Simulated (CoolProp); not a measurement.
1-butene at 293.15 K and 0.514 MPa is throttled through a valve to 0.159 MPa with no heat exchange. Each further row changes one setting.

Model: reference Helmholtz-energy equation of state, Lemmon 2005, in CoolProp. It is a short technical equation, of lower accuracy than the large ones.

```csv
case,temperature change (K),final phase,final density (kg/m³)
as stated,-14.1,…,45.1
outlet pressure 0.0477 MPa,…,…,…
outlet pressure 0.207 MPa,-6.4,…,…
```

### Question
Complete the blanks.

### Answer

- as stated, final phase: two-phase, vapour fraction 0.084
- outlet pressure 0.0477 MPa, temperature change (K): -44.2
- outlet pressure 0.0477 MPa, final phase: two-phase, vapour fraction 0.237
- outlet pressure 0.0477 MPa, final density (kg/m³): 5.56
- outlet pressure 0.207 MPa, final phase: two-phase, vapour fraction 0.040
- outlet pressure 0.207 MPa, final density (kg/m³): 109
